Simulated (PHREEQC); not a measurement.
PHREEQC input (ion-association model, phreeqc.dat):

```
SOLUTION 1
  temp 25
  units mol/kgw
  pH 7 charge
  F 0.052
  N(-3) 0.026
  Si 0.00049
  C(4) 0.016
END
```

Output (species under 1e-10 mol/kgw left out):

```
Initial solution 1.

-----------------------------Solution composition------------------------------

	Elements           Molality       Moles

	C(4)              1.600e-02   1.600e-02
	F                 5.200e-02   5.200e-02
	N(-3)             2.600e-02   2.600e-02
	Si                4.900e-04   4.900e-04

----------------------------Description of solution----------------------------

                                       pH  =   3.152      Charge balance
                                       pe  =   4.000
    Specific Conductance (µS/cm,  25°C)  = 3160
                        Density (g/cm³)  =   0.99792
                               Volume (L)  =   1.00429
                        Activity of water  =   0.998
                 Ionic strength (mol/kgw)  =   2.729e-02
                       Mass of water (kg)  =   1.000e+00
                 Total alkalinity (eq/kg)  =  -2.600e-02
                       Total CO2 (mol/kg)  =   1.600e-02
                       Temperature (°C)  =  25.00
                  Electrical balance (eq)  =  -7.435e-15
 Percent error, 100*(Cat-|An|)/(Cat+|An|)  =  -0.00
                               Iterations  =  12
                                  Total H  = 1.111405e+02
                                  Total O  = 5.553823e+01

----------------------------Distribution of species----------------------------

                                               Log       Log       Log    mole V
   Species          Molality    Activity  Molality  Activity     Gamma  cm³/mol

   H+              8.031e-04   7.050e-04    -3.095    -3.152    -0.057      0.00
   H2O             5.551e+01   9.985e-01     1.744    -0.001     0.000     18.07
C(4)          1.600e-02
   CO2             1.598e-02   1.608e-02    -1.796    -1.794     0.003     34.43
   HCO3-           1.177e-05   1.013e-05    -4.929    -4.994    -0.065     24.87
   (CO2)2          4.716e-06   4.746e-06    -5.326    -5.324     0.003     68.87
F             5.200e-02
   F-              2.386e-02   2.027e-02    -1.622    -1.693    -0.071     -1.19
   HF              2.130e-02   2.143e-02    -1.672    -1.669     0.003     12.50
   HF2-            1.950e-03   1.667e-03    -2.710    -2.778    -0.068     22.19
   SiF6-2          4.900e-04   2.661e-04    -3.310    -3.575    -0.265     43.08
N(-3)         2.600e-02
   NH4+            2.600e-02   2.192e-02    -1.585    -1.659    -0.074     18.07
   NH3             1.761e-08   1.772e-08    -7.754    -7.752     0.003     24.42
Si            4.900e-04
   SiF6-2          4.900e-04   2.661e-04    -3.310    -3.575    -0.265     43.08

------------------------------Saturation indices-------------------------------

  Phase               SI** log IAP   log K(298 K,   1 atm)

  Chalcedony       -7.44    -10.99   -3.55  SiO2
  CO2(g)           -0.33     -1.79   -1.47  CO2
  H2(g)           -14.35    -17.45   -3.10  H2
  H2O(g)           -1.50     -0.00    1.50  H2O
  NH3(g)           -9.55     -7.75    1.80  NH3
  O2(g)           -54.58    -57.47   -2.89  O2
  Quartz           -7.01    -10.99   -3.98  SiO2
  SiO2(a)          -8.28    -10.99   -2.71  SiO2

**For a gas, SI = log10(fugacity). Fugacity = pressure * phi / 1 atm.
  For ideal gases, phi = 1.
```

No solid was allowed to form. Carbamate, which ammonia and carbonate form, is missing from the database. SiF6-2 is the database's only silicon fluoride. Rows of some solids may be left out of the saturation table. The pe isn't typed and stays at its default of 4, so the indices of metals, sulfur and redox gases mean little. The printed conductance leaves out ions that have no diffusion coefficient in the database.
